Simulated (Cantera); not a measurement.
A perfectly stirred reactor is fed with C₂H₄ : O₂ : N₂ = 1 : 2.73 : 10.3 (molar parts), equivalence ratio 1.1, at 3000 Torr; it is adiabatic with a 700 K inlet, and is followed from long to short residence time, starting on the burning branch (τ in s: 0.18, 0.073, 0.03, 0.012, 0.0048, 0.002, 0.00079, 0.00032, 0.00013, 5.2e-05, 2.1e-05).

Cantera simulation using GRI-Mech 3.0 (53 species, 325 reactions); the numbers are that mechanism's predictions, not measurements. GRI-Mech 3.0 was tuned for natural gas; its chemistry of ethylene as a main component is partial and can be far from experiment.

x: mole fraction; the columns are a selection and need not sum to one.

```json
[
 {"τ (s)": "0.18", "T (K)": "2618", "x C₂H₄": "[?]", "x O₂": "0.00492", "x NO": "0.00402", "x C₂H₂": "1.88e-7", "x N₂O": "4.32e-7"},
 {"τ (s)": "0.073", "T (K)": "2618", "x C₂H₄": "[?]", "x O₂": "0.00498", "x NO": "0.00395", "x C₂H₂": "4.58e-7", "x N₂O": "4.34e-7"},
 {"τ (s)": "0.030", "T (K)": "2616", "x C₂H₄": "[?]", "x O₂": "0.00511", "x NO": "0.00379", "x C₂H₂": "1.09e-6", "x N₂O": "4.40e-7"},
 {"τ (s)": "0.012", "T (K)": "2613", "x C₂H₄": "[?]", "x O₂": "0.00541", "x NO": "0.00346", "x C₂H₂": "2.55e-6", "x N₂O": "4.49e-7"},
 {"τ (s)": "0.0048", "T (K)": "2604", "x C₂H₄": "[?]", "x O₂": "0.00603", "x NO": "0.00292", "x C₂H₂": "5.65e-6", "x N₂O": "4.59e-7"},
 {"τ (s)": "0.0020", "T (K)": "2586", "x C₂H₄": "[?]", "x O₂": "0.00713", "x NO": "0.00228", "x C₂H₂": "1.11e-5", "x N₂O": "4.61e-7"},
 {"τ (s)": "0.00079", "T (K)": "2549", "x C₂H₄": "[?]", "x O₂": "0.00904", "x NO": "0.00161", "x C₂H₂": "2.04e-5", "x N₂O": "4.42e-7"},
 {"τ (s)": "0.00032", "T (K)": "2492", "x C₂H₄": "[?]", "x O₂": "0.0117", "x NO": "0.00106", "x C₂H₂": "3.44e-5", "x N₂O": "4.05e-7"},
 {"τ (s)": "0.00013", "T (K)": "2417", "x C₂H₄": "[?]", "x O₂": "0.0150", "x NO": "0.000649", "x C₂H₂": "5.78e-5", "x N₂O": "3.66e-7"},
 {"τ (s)": "5.2e-5", "T (K)": "2329", "x C₂H₄": "[?]", "x O₂": "0.0190", "x NO": "0.000382", "x C₂H₂": "0.000105", "x N₂O": "3.35e-7"},
 {"τ (s)": "2.1e-5", "T (K)": "2233", "x C₂H₄": "[?]", "x O₂": "0.0243", "x NO": "0.000221", "x C₂H₂": "0.000216", "x N₂O": "3.09e-7"}
]
```

Task: Fill in the missing entries.

Result: 
- 0.18, x C₂H₄: 7.61e-8
- 0.073, x C₂H₄: 1.87e-7
- 0.030, x C₂H₄: 4.50e-7
- 0.012, x C₂H₄: 1.10e-6
- 0.0048, x C₂H₄: 2.61e-6
- 0.0020, x C₂H₄: 5.74e-6
- 0.00079, x C₂H₄: 1.26e-5
- 0.00032, x C₂H₄: 2.62e-5
- 0.00013, x C₂H₄: 5.38e-5
- 5.2e-5, x C₂H₄: 0.000117
- 2.1e-5, x C₂H₄: 0.000280
